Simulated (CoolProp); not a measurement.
A single-stage vapour-compression cycle with 1-butene: evaporating at 325.15 K (dew point), condensing at 394.15 K (bubble point), superheat 10 K, subcooling 5 K, compressor efficiency 0.7, no pressure losses. Each further row changes one setting.

The numbers come from the reference Helmholtz-energy equation of state, Lemmon 2005 in CoolProp. It is a short technical equation, of lower accuracy than the large ones.

```csv
case,cooling COP,pressure ratio,discharge temperature (K),refrigerating effect (kJ/kg),volumetric capacity (kJ/m³)
as stated,2.00,4.18,408.0,170,2460
evaporating temperature 330.15 K,2.27,3.70,407.6,176,2880
condensing temperature 389.15 K,2.31,3.83,402.9,186,2680
subcooling 10 K,2.19,4.18,408.0,186,2690
superheat 20 K,2.10,4.18,416.9,189,2610
compressor efficiency 0.6,1.71,4.18,413.3,170,2460
```
